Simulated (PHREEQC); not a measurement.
Make-up at 25 °C: 0.0016 mol H3PO4, 0.21 mol NaOH and 5.6e-05 mol H4SiO4 per kg of water. Closed to the air; pH follows from the charge balance.

Model: ion-association model, phreeqc.dat, run in PHREEQC.

Give the saturation index SI = log(IAP/K) of Chalcedony (SiO2), Quartz (SiO2), SiO2(a) (SiO2), before anything precipitates. Which could form?

Chalcedony -4.68; Quartz -4.25; SiO2(a) -5.52. All of them are undersaturated. (pH 13.16.)

A positive SI says that a solid can form, not how fast.
